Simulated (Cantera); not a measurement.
An adiabatic, constant-pressure homogeneous reactor starts with CH4 : C2H6 : C3H8 : O2 : N2 : CO2 = 1 : 0.12 : 0.11 : 2.48 : 9.31 : 2.5 (molar parts), at 1248 K and 3750 Torr. Integrator tolerance rtol = 1e-08.

Computed with Cantera and GRI-Mech 3.0 (53 species, 325 reactions).

| quantity | before | after |
|---|---|---|
| time of steepest temperature rise | 1.04 ms | 0.964 ms |
| temperature at 0.500 s | 2498 K | 2700 K |
| equilibrium temperature | 2498 K | 2700 K |
| x(CH4) at 0.500 s | <1e-12 (gas-phase equilibrium <1e-12) | <1e-12 (gas-phase equilibrium <1e-12) |
| x(C2H6) at 0.500 s | <1e-12 (gas-phase equilibrium <1e-12) | <1e-12 (gas-phase equilibrium <1e-12) |
| x(C3H8) at 0.500 s | <1e-12 (gas-phase equilibrium <1e-12) | <1e-12 (gas-phase equilibrium <1e-12) |
| x(N2O) at 0.500 s | 2.29e-7 (gas-phase equilibrium 2.29e-7) | 7.03e-7 (gas-phase equilibrium 7.03e-7) |
| x(H2O2) at 0.500 s | 1.29e-7 (gas-phase equilibrium 1.29e-7) | 4.16e-7 (gas-phase equilibrium 4.16e-7) |
| x(CH2CO) at 0.500 s | <1e-12 (gas-phase equilibrium <1e-12) | <1e-12 (gas-phase equilibrium <1e-12) |

**Question.** Name the change that produced these shifts.
A. initial temperature 1248 to 1100 K
B. initial temperature 1248 to 1275 K
C. constant volume in place of constant pressure
D. C2H6 0.12 to 0.18 parts

**Answer.** C, constant volume in place of constant pressure
